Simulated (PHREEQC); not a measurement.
PHREEQC input (ion-association model, phreeqc.dat):

```
SOLUTION 1
  temp 70
  units mmol/kgw
  pH 7 charge
  Si 0.748
  F 4.488
  Na 1.496
END
```

Output (species under 1e-08 mol/kgw left out):

```
Initial solution 1.

-----------------------------Solution composition------------------------------

	Elements           Molality       Moles

	F                 4.488e-03   4.488e-03
	Na                1.496e-03   1.496e-03
	Si                7.480e-04   7.480e-04

----------------------------Description of solution----------------------------

                                       pH  =   3.406      Charge balance
                                       pe  =   4.000
    Specific Conductance (µS/cm,  70°C)  = 679
                        Density (g/cm³)  =   0.97788
                               Volume (L)  =   1.02281
                        Activity of water  =   1.000
                 Ionic strength (mol/kgw)  =   1.932e-03
                       Mass of water (kg)  =   1.000e+00
                 Total alkalinity (eq/kg)  =  -2.992e-03
                       Temperature (°C)  =  70.00
                  Electrical balance (eq)  =   1.763e-13
 Percent error, 100*(Cat-|An|)/(Cat+|An|)  =   0.00
                               Iterations  =  12
                                  Total H  = 1.110182e+02
                                  Total O  = 5.550911e+01

----------------------------Distribution of species----------------------------

                                               Log       Log       Log    mole V
   Species          Molality    Activity  Molality  Activity     Gamma  cm³/mol

   H+              4.126e-04   3.926e-04    -3.384    -3.406    -0.022      0.00
   H2O             5.551e+01   9.999e-01     1.744    -0.000     0.000     18.43
F             4.488e-03
   HF              2.461e-03   2.462e-03    -2.609    -2.609     0.000     13.74
   F-              1.838e-03   1.742e-03    -2.736    -2.759    -0.023     -2.17
   SiF6-2          2.457e-05   1.991e-05    -4.610    -4.701    -0.091     42.57
   HF2-            1.980e-05   1.877e-05    -4.703    -4.727    -0.023     22.50
   NaF             1.420e-06   1.421e-06    -5.848    -5.847     0.000      8.31
Na            1.496e-03
   Na+             1.495e-03   1.418e-03    -2.825    -2.848    -0.023     -0.07
   NaF             1.420e-06   1.421e-06    -5.848    -5.847     0.000      8.31
Si            7.480e-04
   H4SiO4          7.234e-04   7.237e-04    -3.141    -3.140     0.000     49.70
   SiF6-2          2.457e-05   1.991e-05    -4.610    -4.701    -0.091     42.57

------------------------------Saturation indices-------------------------------

  Phase               SI** log IAP   log K(343 K,   1 atm)

  Chalcedony       -0.04     -3.14   -3.10  SiO2
  H2(g)           -15.00    -18.13   -3.14  H2
  H2O(g)           -0.52     -0.00    0.51  H2O
  O2(g)           -40.41    -43.50   -3.09  O2
  Quartz            0.26     -3.14   -3.40  SiO2
  SiO2(a)          -0.75     -3.14   -2.39  SiO2

**For a gas, SI = log10(fugacity). Fugacity = pressure * phi / 1 atm.
  For ideal gases, phi = 1.
```

This is a speciation only: nothing precipitates in the calculation. Examples of supersaturated solids here: Quartz (slow to form). Others may be too. Constants without temperature data keep their 25 °C values here. SiF6-2 is the database's only silicon fluoride. Rows of some solids may be left out of the saturation table. The pe isn't typed and stays at its default of 4, so the indices of metals, sulfur and redox gases mean little. Solids whose constants lack an enthalpy keep their 25 °C log K in the table.
